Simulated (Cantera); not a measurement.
An adiabatic, constant-volume homogeneous reactor starts with C2H4 : O2 : N2 = 1 : 6.67 : 25.1 (molar parts), at 1450 K and 1000000 Pa.

Model: GRI-Mech 3.0 (53 species, 325 reactions), integrated in Cantera. GRI-Mech 3.0 was tuned for natural gas; its chemistry of ethylene as a main component is partial and can be far from experiment.

### Question
Predict: time of steepest temperature rise; temperature at 0.300 s; equilibrium temperature; x(O2) at 0.300 s; x(NO) at 0.300 s; x(NO2) at 0.300 s; x(N2O) at 0.300 s.

### Answer
```
Property                                                            Result
---------------------------------  ---------------------------------------
time of steepest temperature rise                                  10.8 µs
temperature at 0.300 s                                              2641 K
equilibrium temperature                                             2641 K
x(O2) at 0.300 s                       0.101 (gas-phase equilibrium 0.101)
x(NO) at 0.300 s                     0.0197 (gas-phase equilibrium 0.0197)
x(NO2) at 0.300 s                  4.51e-5 (gas-phase equilibrium 4.51e-5)
x(N2O) at 0.300 s                  4.59e-6 (gas-phase equilibrium 4.59e-6)
```
